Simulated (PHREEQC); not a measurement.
PHREEQC input (ion-association model, phreeqc.dat):

```
SOLUTION 1
  temp 55
  units mol/kgw
  pH 7 charge
  N(5) 0.22
  Cu(2) 0.11
  B 0.0001
  F 0.0004
  S(6) 0.0002
  Na 0.0004
END
```

Output:

```
Initial solution 1.

-----------------------------Solution composition------------------------------

	Elements           Molality       Moles

	B                 1.000e-04   1.000e-04
	Cu(2)             1.100e-01   1.100e-01
	F                 4.000e-04   4.000e-04
	N(5)              2.200e-01   2.200e-01
	Na                4.000e-04   4.000e-04
	S(6)              2.000e-04   2.000e-04

----------------------------Description of solution----------------------------

                                       pH  =   3.552      Charge balance
                                       pe  =   4.000
    Specific Conductance (µS/cm,  55°C)  = 32298
                        Density (g/cm³)  =   1.00192
                               Volume (L)  =   1.01872
                        Activity of water  =   0.994
                 Ionic strength (mol/kgw)  =   3.302e-01
                       Mass of water (kg)  =   1.000e+00
                 Total alkalinity (eq/kg)  =  -4.000e-04
                       Temperature (°C)  =  55.00
                  Electrical balance (eq)  =   2.101e-13
 Percent error, 100*(Cat-|An|)/(Cat+|An|)  =   0.00
                               Iterations  =   7
                                  Total H  = 1.110132e+02
                                  Total O  = 5.616737e+01

----------------------------Distribution of species----------------------------

                                               Log       Log       Log    mole V
   Species          Molality    Activity  Molality  Activity     Gamma  cm³/mol

   H+              3.649e-04   2.807e-04    -3.438    -3.552    -0.114      0.00
   OH-             3.976e-10   2.593e-10    -9.401    -9.586    -0.186     -2.82
   H2O             5.551e+01   9.944e-01     1.744    -0.002     0.000     18.28
B             1.000e-04
   H3BO3           9.995e-05   1.078e-04    -4.000    -3.967     0.033     40.88
   BF2(OH)2-       3.694e-08   2.654e-08    -7.432    -7.576    -0.144     (0)
   BF(OH)3-        1.003e-08   7.207e-09    -7.999    -8.142    -0.144     (0)
   BF3OH-          8.764e-10   6.296e-10    -9.057    -9.201    -0.144     (0)
   H2BO3-          5.060e-10   3.635e-10    -9.296    -9.439    -0.144     (0)
   BF4-            1.227e-10   8.816e-11    -9.911   -10.055    -0.144     (0)
Cu(2)         1.100e-01
   Cu+2            1.097e-01   2.903e-02    -0.960    -1.537    -0.577    -25.94
   CuF+            1.191e-04   8.558e-05    -3.924    -4.068    -0.144     (0)
   CuSO4           1.189e-04   1.283e-04    -3.925    -3.892     0.033     15.70
   Cu2(OH)2+2      2.600e-05   6.926e-06    -4.585    -5.160    -0.574     (0)
   CuOH+           1.541e-06   1.028e-06    -5.812    -5.988    -0.176     (0)
   Cu(OH)2         7.052e-09   7.609e-09    -8.152    -8.119     0.033     (0)
   Cu(OH)3-        2.260e-18   1.624e-18   -17.646   -17.789    -0.144     (0)
   Cu(OH)4-2       4.307e-27   1.148e-27   -26.366   -26.940    -0.574     (0)
F             4.000e-04
   F-              1.935e-04   1.262e-04    -3.713    -3.899    -0.186     -0.96
   CuF+            1.191e-04   8.558e-05    -3.924    -4.068    -0.144     (0)
   HF              8.711e-05   9.399e-05    -4.060    -4.027     0.033     13.45
   HF2-            7.224e-08   5.190e-08    -7.141    -7.285    -0.144     23.30
   BF2(OH)2-       3.694e-08   2.654e-08    -7.432    -7.576    -0.144     (0)
   NaF             1.918e-08   2.070e-08    -7.717    -7.684     0.033      8.06
   BF(OH)3-        1.003e-08   7.207e-09    -7.999    -8.142    -0.144     (0)
   BF3OH-          8.764e-10   6.296e-10    -9.057    -9.201    -0.144     (0)
   BF4-            1.227e-10   8.816e-11    -9.911   -10.055    -0.144     (0)
H(0)          7.884e-19
   H2              3.942e-19   4.253e-19   -18.404   -18.371     0.033     28.58
N(5)          2.200e-01
   NO3-            2.200e-01   1.398e-01    -0.658    -0.855    -0.197     31.97
Na            4.000e-04
   Na+             3.999e-04   2.850e-04    -3.398    -3.545    -0.147      0.22
   NaSO4-          4.328e-08   3.046e-08    -7.364    -7.516    -0.153     17.48
   NaF             1.918e-08   2.070e-08    -7.717    -7.684     0.033      8.06
   NaOH            6.849e-24   7.390e-24   -23.164   -23.131     0.033     (0)
O(0)          0.000e+00
   O2              0.000e+00   0.000e+00   -46.879   -46.846     0.033     32.16
S(6)          2.000e-04
   CuSO4           1.189e-04   1.283e-04    -3.925    -3.892     0.033     15.70
   SO4-2           7.961e-05   1.794e-05    -4.099    -4.746    -0.647     18.79
   HSO4-           1.406e-06   1.010e-06    -5.852    -5.996    -0.144     41.97
   NaSO4-          4.328e-08   3.046e-08    -7.364    -7.516    -0.153     17.48

------------------------------Saturation indices-------------------------------

  Phase               SI** log IAP   log K(328 K,   1 atm)

  H2(g)           -15.23    -18.37   -3.14  H2
  H2O(g)           -0.81     -0.00    0.81  H2O
  O2(g)           -43.80    -46.85   -3.05  O2

**For a gas, SI = log10(fugacity). Fugacity = pressure * phi / 1 atm.
  For ideal gases, phi = 1.
```

This is a speciation only: nothing precipitates in the calculation. At this temperature some constants are extrapolated from 25 °C, and those without enthalpy data are left unchanged. Real BF4- forms and hydrolyses slowly; the run takes it at equilibrium. Rows of some solids may be left out of the saturation table. The pe isn't typed and stays at its default of 4, so the indices of metals, sulfur and redox gases mean little. Solids whose constants lack an enthalpy keep their 25 °C log K in the table.
